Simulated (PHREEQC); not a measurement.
PHREEQC input (ion-association model, wateq4f.dat):

```
SOLUTION 1
  temp 45
  units mmol/kgw
  pH 7 charge
  S(6) 0.28
  Ag 0.56
  Br 0.25
  K 0.25
  N(5) 5
  Zn 2.5
END
```

Output (species under 1e-08 mol/kgw left out):

```
Initial solution 1.

-----------------------------Solution composition------------------------------

	Elements           Molality       Moles

	Ag                5.600e-04   5.600e-04
	Br                2.500e-04   2.500e-04
	K                 2.500e-04   2.500e-04
	N(5)              5.000e-03   5.000e-03
	S(6)              2.800e-04   2.800e-04
	Zn                2.500e-03   2.500e-03

----------------------------Description of solution----------------------------

                                       pH  =   5.560      Charge balance
                                       pe  =   4.000
                        Activity of water  =   1.000
                 Ionic strength (mol/kgw)  =   8.117e-03
                       Mass of water (kg)  =   1.000e+00
                 Total alkalinity (eq/kg)  =   3.867e-19
                       Temperature (°C)  =  45.00
                  Electrical balance (eq)  =   3.492e-18
 Percent error, 100*(Cat-|An|)/(Cat+|An|)  =   0.00
                               Iterations  =  11
                                  Total H  = 1.110124e+02
                                  Total O  = 5.552234e+01

----------------------------Distribution of species----------------------------

                                               Log       Log       Log    mole V
   Species          Molality    Activity  Molality  Activity     Gamma  cm³/mol

   H+              3.002e-06   2.753e-06    -5.523    -5.560    -0.038      0.00
   OH-             1.576e-08   1.427e-08    -7.802    -7.846    -0.043     (0)
   H2O             5.551e+01   9.999e-01     1.744    -0.000     0.000     18.19
Ag            5.600e-04
   Ag+             3.549e-04   3.218e-04    -3.450    -3.492    -0.042     (0)
   AgBr            1.949e-04   1.953e-04    -3.710    -3.709     0.001     (0)
   AgBr2-          8.247e-06   7.479e-06    -5.084    -5.126    -0.042     (0)
   AgSO4-          1.175e-06   1.065e-06    -5.930    -5.972    -0.042     (0)
   AgNO3           7.447e-07   7.461e-07    -6.128    -6.127     0.001     (0)
   AgBr3-2         1.039e-08   7.030e-09    -7.983    -8.153    -0.170     (0)
Br            2.500e-04
   AgBr            1.949e-04   1.953e-04    -3.710    -3.709     0.001     (0)
   Br-             3.851e-05   3.492e-05    -4.414    -4.457    -0.042     (0)
   AgBr2-          8.247e-06   7.479e-06    -5.084    -5.126    -0.042     (0)
   ZnBr+           1.697e-08   1.539e-08    -7.770    -7.813    -0.042     (0)
   AgBr3-2         1.039e-08   7.030e-09    -7.983    -8.153    -0.170     (0)
K             2.500e-04
   K+              2.496e-04   2.261e-04    -3.603    -3.646    -0.043     (0)
   KSO4-           3.510e-07   3.194e-07    -6.455    -6.496    -0.041     (0)
N(5)          5.000e-03
   NO3-            4.999e-03   4.520e-03    -2.301    -2.345    -0.044     (0)
   AgNO3           7.447e-07   7.461e-07    -6.128    -6.127     0.001     (0)
S(6)          2.800e-04
   SO4-2           2.126e-04   1.450e-04    -3.673    -3.839    -0.166     (0)
   ZnSO4           6.564e-05   6.577e-05    -4.183    -4.182     0.001     (0)
   AgSO4-          1.175e-06   1.065e-06    -5.930    -5.972    -0.042     (0)
   KSO4-           3.510e-07   3.194e-07    -6.455    -6.496    -0.041     (0)
   Zn(SO4)2-2      9.917e-08   6.708e-08    -7.004    -7.173    -0.170     (0)
   HSO4-           6.830e-08   6.200e-08    -7.166    -7.208    -0.042     (0)
Zn            2.500e-03
   Zn+2            2.431e-03   1.675e-03    -2.614    -2.776    -0.162     (0)
   ZnSO4           6.564e-05   6.577e-05    -4.183    -4.182     0.001     (0)
   ZnOH+           3.049e-06   2.765e-06    -5.516    -5.558    -0.042     (0)
   Zn(SO4)2-2      9.917e-08   6.708e-08    -7.004    -7.173    -0.170     (0)
   ZnBr+           1.697e-08   1.539e-08    -7.770    -7.813    -0.042     (0)

------------------------------Saturation indices-------------------------------

  Phase               SI** log IAP   log K(318 K,   1 atm)

  Ag2O             -7.96      4.14   12.10  Ag2O
  AgMetal           4.85     -7.49  -12.35  Ag
  Bianchite        -4.84     -6.62   -1.77  ZnSO4:6H2O
  Bromyrite         3.39     -7.95  -11.34  AgBr
  Goslarite        -4.81     -6.62   -1.81  ZnSO4:7H2O
  H2(g)           -19.12    -22.35   -3.23  H2
  H2O(g)           -1.03     -0.00    1.03  H2O
  O2(g)           -38.62    -41.63   -3.01  O2
  Zincite(c)       -1.79      8.34   10.13  ZnO
  Zincosite        -8.74     -6.61    2.13  ZnSO4
  Zn(NO3)2:6H2O   -11.16     -7.47    3.69  Zn(NO3)2:6H2O
  Zn(OH)2-a        -4.11      8.34   12.45  Zn(OH)2
  Zn(OH)2-b        -3.41      8.34   11.75  Zn(OH)2
  Zn(OH)2-c        -3.86      8.34   12.20  Zn(OH)2
  Zn(OH)2-e        -3.16      8.34   11.50  Zn(OH)2
  Zn(OH)2-g        -3.37      8.34   11.71  Zn(OH)2
  Zn2(OH)2SO4      -5.77      1.73    7.50  Zn2(OH)2SO4
  Zn3O(SO4)2      -21.05     -4.88   16.16  ZnO:2ZnSO4
  Zn4(OH)6SO4      -9.98     18.42   28.40  Zn4(OH)6SO4
  ZnBr2:2H2O      -16.55    -11.69    4.86  ZnBr2:2H2O
  ZnMetal         -34.84    -10.78   24.06  Zn
  ZnO(a)           -2.97      8.34   11.31  ZnO
  ZnSO4:H2O        -5.55     -6.61   -1.06  ZnSO4:H2O

**For a gas, SI = log10(fugacity). Fugacity = pressure * phi / 1 atm.
  For ideal gases, phi = 1.
```

No solid was allowed to form. Saturation is exceeded, for instance for Bromyrite; the values hold only as long as no solid forms. At this temperature some constants are extrapolated from 25 °C, and those without enthalpy data are left unchanged. Rows of some solids may be left out of the saturation table. The pe isn't typed and stays at its default of 4, so the indices of metals, sulfur and redox gases mean little. Solids whose constants lack an enthalpy keep their 25 °C log K in the table.
